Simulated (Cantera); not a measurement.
Predominance diagram of Sr at 727 °C against the partial pressures of O2 and F2 (log10, bar). Standard-state values (1 bar) from the NASA 1993 polynomials, evaluated with Cantera. Candidates: Sr(s), SrF2(s), SrO(s). Only these pure phases compete in this equilibrium. Not in the tables: the peroxide, oxide halides.

Which phase is stable at these pairs, and which metal-bearing vapour leads over it? (0, 1); (-14, -36); (-5.8, -13.8); (-17.3, -10.1); (-14.9, -36); (-2.5, -32.3); (-9.1, -24.9)


| log p(O2) | log p(F2) | phase | chief vapour | log p (bar) |
|---|---|---|---|---|
| 0 | 1 | SrF2(s) | SrF2 | -13.2 |
| -14 | -36 | SrF2(s) | SrF2 | -13.2 |
| -5.8 | -13.8 | SrF2(s) | SrF2 | -13.2 |
| -17.3 | -10.1 | SrF2(s) | SrF2 | -13.2 |
| -14.9 | -36 | SrF2(s) | SrF2 | -13.2 |
| -2.5 | -32.3 | SrO(s) | SrF2 | -15.2 |
| -9.1 | -24.9 | SrF2(s) | SrF2 | -13.2 |
